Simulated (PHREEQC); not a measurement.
PHREEQC input (ion-association model, wateq4f.dat):

```
SOLUTION 1
  temp 25
  units mmol/kgw
  pH 7 charge
  Cl 34
  Ca 17
  N(5) 26.51
  K 26
  Al 0.17
END
```

Output (species under 1e-12 mol/kgw left out):

```
Initial solution 1.

-----------------------------Solution composition------------------------------

	Elements           Molality       Moles

	Al                1.700e-04   1.700e-04
	Ca                1.700e-02   1.700e-02
	Cl                3.400e-02   3.400e-02
	K                 2.600e-02   2.600e-02
	N(5)              2.651e-02   2.651e-02

----------------------------Description of solution----------------------------

                                       pH  =   4.569      Charge balance
                                       pe  =   4.000
                        Activity of water  =   0.998
                 Ionic strength (mol/kgw)  =   7.796e-02
                       Mass of water (kg)  =   1.000e+00
                 Total alkalinity (eq/kg)  =   7.857e-14
                       Temperature (°C)  =  25.00
                  Electrical balance (eq)  =   3.630e-13
 Percent error, 100*(Cat-|An|)/(Cat+|An|)  =   0.00
                               Iterations  =   9
                                  Total H  = 1.110125e+02
                                  Total O  = 5.558578e+01

----------------------------Distribution of species----------------------------

                                               Log       Log       Log    mole V
   Species          Molality    Activity  Molality  Activity     Gamma  cm³/mol

   H+              3.231e-05   2.699e-05    -4.491    -4.569    -0.078      0.00
   OH-             4.745e-10   3.702e-10    -9.324    -9.432    -0.108     (0)
   H2O             5.551e+01   9.982e-01     1.744    -0.001     0.000     18.07
Al            1.700e-04
   Al+3            1.415e-04   2.809e-05    -3.849    -4.551    -0.702     (0)
   AlOH+2          2.480e-05   1.032e-05    -4.605    -4.986    -0.381     (0)
   Al(OH)2+        3.724e-06   2.990e-06    -5.429    -5.524    -0.095     (0)
   Al(OH)3         1.600e-08   1.629e-08    -7.796    -7.788     0.008     (0)
   Al(OH)4-        1.432e-09   1.136e-09    -8.844    -8.945    -0.101     (0)
Ca            1.700e-02
   Ca+2            1.700e-02   7.125e-03    -1.770    -2.147    -0.378     (0)
   CaOH+           5.403e-11   4.373e-11   -10.267   -10.359    -0.092     (0)
Cl            3.400e-02
   Cl-             3.400e-02   2.660e-02    -1.469    -1.575    -0.107     (0)
K             2.600e-02
   K+              2.600e-02   2.034e-02    -1.585    -1.692    -0.107     (0)
N(5)          2.651e-02
   NO3-            2.651e-02   2.050e-02    -1.577    -1.688    -0.112     (0)

------------------------------Saturation indices-------------------------------

  Phase               SI** log IAP   log K(298 K,   1 atm)

  Al(OH)3(a)       -1.65      9.15   10.80  Al(OH)3
  Boehmite          0.57      9.15    8.58  AlOOH
  Diaspore          2.27      9.15    6.88  AlOOH
  Gibbsite          1.04      9.15    8.11  Al(OH)3
  H2(g)           -17.14    -20.29   -3.15  H2
  H2O(g)           -1.51     -0.00    1.51  H2O
  O2(g)           -48.91    -51.81   -2.89  O2
  Portlandite     -15.81      6.99   22.80  Ca(OH)2

**For a gas, SI = log10(fugacity). Fugacity = pressure * phi / 1 atm.
  For ideal gases, phi = 1.
```

Precipitation was switched off in this run. Examples of supersaturated solids here: Gibbsite (slow to form), Boehmite (slow to form). Others may be too. Rows of some solids may be left out of the saturation table. The pe isn't typed and stays at its default of 4, so the indices of metals, sulfur and redox gases mean little.
